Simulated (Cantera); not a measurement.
Charge: 1 mol CHF3, 5.9 mol H2, held at 2900 K and 10000 Pa.

These are equilibrium values from Cantera (NASA tables, ideal gas, pure condensed phases), not measurements of a reactor. Equilibrium is a limit: real reactors are often held back by kinetics, nucleation or transport.

```csv
species,before,after
H,0.233,0.756
F,0.000971,0.152
C,0.000189,0.0549
H2,0.410,0.000823
HF,0.333,0.0323
C2H2 (acetylene),0.0189,1.15e-7
C4H2,0.000363,<1e-9
C2H2 (vinylidene),4.69e-5,<1e-9
CH3,1.35e-5,<1e-9
CH2,1.75e-5,1.94e-9
C5,1.38e-5,3.70e-8
C2H,0.00159,1.57e-5
"C(graphite), mol",0.585,0
```
Gas species are given as mole fractions.

Question: Name the change that produced these shifts.
A. pressure from 10000 Pa to 93.0 Pa
B. H2 from 5.9 to 1.1 mol
C. temperature from 2900 K to 2048.15 K
D. pressure from 10000 Pa to 1.90 Pa

Answer: D, pressure from 10000 Pa to 1.90 Pa
